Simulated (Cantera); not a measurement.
Feed: 1 mol SiH2Cl2, 0.017 mol CH4, 1400 mol H2.

Points: T (K) = 1275, 1375, 1475, 1575, 1675, 1775, 1875, 1975, 2075, 2175, 2275, 2375, 2475, 2575; P (Pa) = 100, 240, 560, 1300, 3200, 7500, 18000, 42000, 100000.

Cantera's Mixture.equilibrate('TP', solver="vcs", rtol=1e-11, max_steps=5000) on the NASA tables stopped like this:

```
ERROR: FAILURE its = 5001!

*******************************************************************************
CanteraError thrown by MultiPhase::equilibrate:
VCS solver failed. Return code: -1
*******************************************************************************
```

What got this run through?

Several could match; the one computed here: The failure is numerical, not chemical. The same input converged with solver="gibbs", rtol=1e-10, max_steps=50000, and the result passed a check of the equilibrium conditions:
```
   1275        100  Si(cr) + SiC(b)
   1375        100  Si(cr) + SiC(b)
   1475        100  Si(cr) + SiC(b)
   1575        100  Si(cr) + SiC(b)
   1675        100  Si(cr) + SiC(b)
   1775        100  SiC(b)
   1875        100  gas only
   1975        100  gas only
   2075        100  gas only
   2175        100  gas only
   2275        100  gas only
   2375        100  gas only
   2475        100  gas only
   2575        100  gas only
   1275        240  Si(cr) + SiC(b)
   1375        240  Si(cr) + SiC(b)
   1475        240  Si(cr) + SiC(b)
   1575        240  Si(cr) + SiC(b)
   1675        240  Si(cr) + SiC(b)
   1775        240  SiC(b)
   1875        240  gas only
   1975        240  gas only
   2075        240  gas only
   2175        240  gas only
   2275        240  gas only
   2375        240  gas only
   2475        240  gas only
   2575        240  gas only
   1275        560  Si(cr) + SiC(b)
   1375        560  Si(cr) + SiC(b)
   1475        560  Si(cr) + SiC(b)
   1575        560  Si(cr) + SiC(b)
   1675        560  Si(cr) + SiC(b)
   1775        560  Si(L) + SiC(b)
   1875        560  gas only
   1975        560  gas only
   2075        560  gas only
   2175        560  gas only
   2275        560  gas only
   2375        560  gas only
   2475        560  gas only
   2575        560  gas only
   1275       1300  Si(cr) + SiC(b)
   1375       1300  Si(cr) + SiC(b)
   1475       1300  Si(cr) + SiC(b)
   1575       1300  Si(cr) + SiC(b)
   1675       1300  Si(cr) + SiC(b)
   1775       1300  Si(L) + SiC(b)
   1875       1300  SiC(b)
   1975       1300  gas only
   2075       1300  gas only
   2175       1300  gas only
   2275       1300  gas only
   2375       1300  gas only
   2475       1300  gas only
   2575       1300  gas only
   1275       3200  Si(cr) + SiC(b)
   1375       3200  Si(cr) + SiC(b)
   1475       3200  Si(cr) + SiC(b)
   1575       3200  Si(cr) + SiC(b)
   1675       3200  Si(cr) + SiC(b)
   1775       3200  Si(L) + SiC(b)
   1875       3200  Si(L) + SiC(b)
   1975       3200  gas only
   2075       3200  gas only
   2175       3200  gas only
   2275       3200  gas only
   2375       3200  gas only
   2475       3200  gas only
   2575       3200  gas only
   1275       7500  Si(cr) + SiC(b)
   1375       7500  Si(cr) + SiC(b)
   1475       7500  Si(cr) + SiC(b)
   1575       7500  Si(cr) + SiC(b)
   1675       7500  Si(cr) + SiC(b)
   1775       7500  Si(L) + SiC(b)
   1875       7500  Si(L) + SiC(b)
   1975       7500  Si(L)
   2075       7500  gas only
   2175       7500  gas only
   2275       7500  gas only
   2375       7500  gas only
   2475       7500  gas only
   2575       7500  gas only
   1275    1.8e+04  Si(cr) + SiC(b)
   1375    1.8e+04  Si(cr) + SiC(b)
   1475    1.8e+04  Si(cr) + SiC(b)
   1575    1.8e+04  Si(cr) + SiC(b)
   1675    1.8e+04  Si(cr) + SiC(b)
   1775    1.8e+04  Si(L) + SiC(b)
   1875    1.8e+04  Si(L) + SiC(b)
   1975    1.8e+04  Si(L) + SiC(b)
   2075    1.8e+04  gas only
   2175    1.8e+04  gas only
   2275    1.8e+04  gas only
   2375    1.8e+04  gas only
   2475    1.8e+04  gas only
   2575    1.8e+04  gas only
   1275    4.2e+04  Si(cr) + SiC(b)
   1375    4.2e+04  Si(cr) + SiC(b)
   1475    4.2e+04  Si(cr) + SiC(b)
   1575    4.2e+04  Si(cr) + SiC(b)
   1675    4.2e+04  Si(cr) + SiC(b)
   1775    4.2e+04  Si(L) + SiC(b)
   1875    4.2e+04  Si(L) + SiC(b)
   1975    4.2e+04  Si(L)
   2075    4.2e+04  Si(L)
   2175    4.2e+04  gas only
   2275    4.2e+04  gas only
   2375    4.2e+04  gas only
   2475    4.2e+04  gas only
   2575    4.2e+04  gas only
   1275      1e+05  Si(cr)
   1375      1e+05  Si(cr)
   1475      1e+05  Si(cr)
   1575      1e+05  Si(cr)
   1675      1e+05  Si(cr)
   1775      1e+05  Si(L)
   1875      1e+05  Si(L)
   1975      1e+05  Si(L)
   2075      1e+05  Si(L)
   2175      1e+05  gas only
   2275      1e+05  gas only
   2375      1e+05  gas only
   2475      1e+05  gas only
   2575      1e+05  gas only
```

The gas is ideal and each condensed phase is pure. Mutual solubility and eutectic melting of coexisting phases are not modelled. The tables' values for SiCl3 are old estimates.
